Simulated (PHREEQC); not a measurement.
PHREEQC input (ion-association model, phreeqc.dat):

```
SOLUTION 1
  temp 20
  units mol/kgw
  pH 7 charge
  C(4) 0.0065
  K 0.0065
  F 0.096
  Na 0.096
END
```

Output:

```
Initial solution 1.

-----------------------------Solution composition------------------------------

	Elements           Molality       Moles

	C(4)              6.500e-03   6.500e-03
	F                 9.600e-02   9.600e-02
	K                 6.500e-03   6.500e-03
	Na                9.600e-02   9.600e-02

----------------------------Description of solution----------------------------

                                       pH  =   8.078      Charge balance
                                       pe  =   4.000
    Specific Conductance (µS/cm,  20°C)  = 7790
                        Density (g/cm³)  =   1.00287
                               Volume (L)  =   1.00180
                        Activity of water  =   0.997
                 Ionic strength (mol/kgw)  =   9.941e-02
                       Mass of water (kg)  =   1.000e+00
                 Total alkalinity (eq/kg)  =   6.500e-03
                       Total CO2 (mol/kg)  =   6.500e-03
                       Temperature (°C)  =  20.00
                  Electrical balance (eq)  =   1.076e-15
 Percent error, 100*(Cat-|An|)/(Cat+|An|)  =   0.00
                               Iterations  =   8
                                  Total H  = 1.110187e+02
                                  Total O  = 5.552562e+01

----------------------------Distribution of species----------------------------

                                               Log       Log       Log    mole V
   Species          Molality    Activity  Molality  Activity     Gamma  cm³/mol

   OH-             1.070e-06   8.171e-07    -5.971    -6.088    -0.117     -3.97
   H+              1.010e-08   8.349e-09    -7.996    -8.078    -0.083      0.00
   H2O             5.551e+01   9.966e-01     1.744    -0.001     0.000     18.05
C(4)          6.500e-03
   HCO3-           6.110e-03   4.827e-03    -2.214    -2.316    -0.102     24.77
   NaHCO3          1.995e-04   2.041e-04    -3.700    -3.690     0.010      1.80
   CO2             9.523e-05   9.743e-05    -4.021    -4.011     0.010     34.19
   CO3-2           6.250e-05   2.435e-05    -4.204    -4.614    -0.409     -4.64
   NaCO3-          3.273e-05   2.563e-05    -4.485    -4.591    -0.106     -0.83
   (CO2)2          1.437e-10   1.470e-10    -9.843    -9.833     0.010     68.37
F             9.600e-02
   F-              9.308e-02   7.108e-02    -1.031    -1.148    -0.117     -1.13
   NaF             2.921e-03   2.989e-03    -2.534    -2.525     0.010      7.06
   HF              7.957e-07   8.142e-07    -6.099    -6.089     0.010     12.26
   HF2-            2.719e-07   2.129e-07    -6.566    -6.672    -0.106     22.06
H(0)          1.015e-27
   H2              5.074e-28   5.191e-28   -27.295   -27.285     0.010     28.61
K             6.500e-03
   K+              6.500e-03   4.981e-03    -2.187    -2.303    -0.116      9.06
Na            9.600e-02
   Na+             9.285e-02   7.307e-02    -1.032    -1.136    -0.104     -1.37
   NaF             2.921e-03   2.989e-03    -2.534    -2.525     0.010      7.06
   NaHCO3          1.995e-04   2.041e-04    -3.700    -3.690     0.010      1.80
   NaCO3-          3.273e-05   2.563e-05    -4.485    -4.591    -0.106     -0.83
   NaOH            5.835e-18   5.971e-18   -17.234   -17.224     0.010     (0)
O(0)          6.861e-40
   O2              3.431e-40   3.510e-40   -39.465   -39.455     0.010     29.98

------------------------------Saturation indices-------------------------------

  Phase               SI** log IAP   log K(293 K,   1 atm)

  CO2(g)           -2.60     -4.01   -1.41  CO2
  H2(g)           -24.20    -27.28   -3.09  H2
  H2O(g)           -1.64     -0.00    1.63  H2O
  O2(g)           -36.60    -39.45   -2.85  O2

**For a gas, SI = log10(fugacity). Fugacity = pressure * phi / 1 atm.
  For ideal gases, phi = 1.
```

This is a speciation only: nothing precipitates in the calculation. Species that the database lacks are ignored. Rows of some solids may be left out of the saturation table. The pe isn't typed and stays at its default of 4, so the indices of metals, sulfur and redox gases mean little.
